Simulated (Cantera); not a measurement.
Cantera run, input and output.

```python
import numpy as np
import cantera as ct

gas = ct.Solution("gri30.yaml")
gas.TPX = 300, 200000, {'C2H6': 1, 'O2': 2.5, 'N2': 12}
flame = ct.FreeFlame(gas, width=0.025)
flame.set_refine_criteria(ratio=3, slope=0.08, curve=0.16)
flame.transport_model = "mixture-averaged"
flame.solve(loglevel=0, auto=True)
z, T = flame.grid, flame.T
thick = (T[-1] - T[0]) / np.gradient(T, z).max()
show = ['C2H6', 'O2', 'N2O', 'NO', 'CO2', 'C2H']
print(f"laminar burning velocity  {flame.velocity[0] * 100:.3f} cm/s")
print(f"burnt temperature         {T[-1]:.1f} K")
print(f"thermal thickness         {thick * 1e3:.4f} mm")
print(f"grid points               {len(z)}")
z0 = z[flame.heat_release_rate.argmax()]
print(f"{'z/mm':>9s}{'T/K':>9s}{'u/(m/s)':>9s}" + "".join(f"{s:>11s}" for s in show))
rows = []
for k in (-3, -2, -1.5, -1, -0.5, -0.25, 0, 0.25, 0.5, 1, 2, 4, 8):
    zz = z0 + k * thick
    rows.append([k * thick, np.interp(zz, z, T), np.interp(zz, z, flame.velocity),
                 *(np.interp(zz, z, flame.X[gas.species_index(s)]) for s in show)])
    print(f"{rows[-1][0] * 1e3:9.3f}{rows[-1][1]:9.1f}{rows[-1][2]:9.3f}" + "".join(f"{x:11.3e}" for x in rows[-1][3:]))
```

Output:

```
laminar burning velocity  9.064 cm/s
burnt temperature         1816.0 K
thermal thickness         0.6684 mm
grid points               127
     z/mm      T/K  u/(m/s)       C2H6         O2        N2O         NO        CO2        C2H
   -2.005    300.2    0.091  6.439e-02  1.609e-01  2.913e-13  1.554e-12  2.942e-07  1.382e-35
   -1.337    304.7    0.093  6.409e-02  1.599e-01  1.220e-11  4.224e-11  1.195e-05  3.010e-31
   -1.003    324.7    0.099  6.351e-02  1.577e-01  9.947e-11  2.879e-10  9.629e-05  2.556e-28
   -0.668    450.1    0.140  5.994e-02  1.459e-01  1.159e-09  5.169e-09  1.101e-03  2.204e-22
   -0.334    888.6    0.284  3.970e-02  1.016e-01  8.313e-09  2.297e-07  7.750e-03  9.831e-14
   -0.167   1243.7    0.407  1.627e-02  6.152e-02  1.708e-08  1.352e-06  1.582e-02  1.701e-09
    0.000   1573.9    0.522  9.446e-04  2.328e-02  2.506e-08  2.729e-06  2.656e-02  1.314e-07
    0.167   1726.9    0.574  2.585e-05  6.738e-03  1.794e-08  4.463e-06  3.497e-02  3.144e-07
    0.334   1777.6    0.590  6.445e-06  2.209e-03  9.443e-09  5.652e-06  3.954e-02  2.166e-07
    0.668   1804.4    0.598  1.627e-06  4.495e-04  3.119e-09  6.411e-06  4.335e-02  9.302e-08
    1.337   1813.6    0.601  3.676e-07  7.445e-05  8.763e-10  6.531e-06  4.561e-02  3.267e-08
    2.674   1816.0    0.602  1.271e-07  1.032e-05  3.546e-10  6.396e-06  4.693e-02  1.623e-08
    5.347   1816.4    0.602  9.246e-08  7.996e-07  2.903e-10  6.198e-06  4.777e-02  1.250e-08
```

Cantera simulation using GRI-Mech 3.0 (53 species, 325 reactions); the numbers are that mechanism's predictions, not measurements. Burning velocities carry a grid error of a few per cent, more on coarse grids.
